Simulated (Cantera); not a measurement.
An adiabatic, constant-volume homogeneous reactor starts with CH₄ : O₂ : N₂ = 1 : 4.26 : 16 (molar parts), equivalence ratio 0.47, at 1675 K and 6.30 bar. Integrator tolerance rtol = 1e-08.

Model: GRI-Mech 3.0 (53 species, 325 reactions), integrated in Cantera.

Question: What does this change do: initial temperature 1675 to 1175 K?

Answer: 
```json
[
 {"quantity": "time of steepest temperature rise", "before": "47.9 µs", "after": "7.40 ms"},
 {"quantity": "temperature at 0.200 s", "before": "2705 K", "after": "2372 K"},
 {"quantity": "equilibrium temperature", "before": "2705 K", "after": "2372 K"},
 {"quantity": "x(CH₄) at 0.200 s", "before": "<1e-12 (gas-phase equilibrium <1e-12)", "after": "<1e-12 (gas-phase equilibrium <1e-12)"},
 {"quantity": "x(O₂) at 0.200 s", "before": "0.0935 (gas-phase equilibrium 0.0935)", "after": "0.0992 (gas-phase equilibrium 0.0992)"},
 {"quantity": "x(C₂H₄) at 0.200 s", "before": "<1e-12 (gas-phase equilibrium <1e-12)", "after": "<1e-12 (gas-phase equilibrium <1e-12)"},
 {"quantity": "x(CH₂O) at 0.200 s", "before": "2.37e-11 (gas-phase equilibrium 2.37e-11)", "after": "<1e-12 (gas-phase equilibrium <1e-12)"},
 {"quantity": "x(H₂O₂) at 0.200 s", "before": "8.94e-7 (gas-phase equilibrium 8.94e-7)", "after": "5.43e-7 (gas-phase equilibrium 5.43e-7)"}
]
```

Question: What does this change do: pressure from 6.30 bar to 1.00 bar?

Answer: 
```tsv
quantity	before	after
time of steepest temperature rise	47.9 µs	0.227 ms
temperature at 0.200 s	2705 K	2629 K
equilibrium temperature	2705 K	2629 K
x(CH₄) at 0.200 s	<1e-12 (gas-phase equilibrium <1e-12)	<1e-12 (gas-phase equilibrium <1e-12)
x(O₂) at 0.200 s	0.0935 (gas-phase equilibrium 0.0935)	0.0941 (gas-phase equilibrium 0.0941)
x(C₂H₄) at 0.200 s	<1e-12 (gas-phase equilibrium <1e-12)	<1e-12 (gas-phase equilibrium <1e-12)
x(CH₂O) at 0.200 s	2.37e-11 (gas-phase equilibrium 2.37e-11)	1.07e-11 (gas-phase equilibrium 1.07e-11)
x(H₂O₂) at 0.200 s	8.94e-7 (gas-phase equilibrium 8.94e-7)	2.94e-7 (gas-phase equilibrium 2.94e-7)
```
